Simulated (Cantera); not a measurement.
Standard-state values (1 bar) from the NASA 1993 polynomials, evaluated with Cantera. Values are per mole of reaction as written; species without (g) are pure solids or liquids, kept so even where they would boil at 1 bar.

Task: Between 1175 and 1775 K, where is each reaction favourable under standard conditions?
- N₂(g) + 3 SrF₂ = 2 NF₃(g) + 3 Sr

Result: 
- N₂(g) + 3 SrF₂ = 2 NF₃(g) + 3 Sr: ΔG° is 3122 kJ at 1175 K and 3005 kJ at 1775 K; it stays positive (K < 1). ΔH° is 3216 kJ and ΔS° 119 J/K at 1775 K.
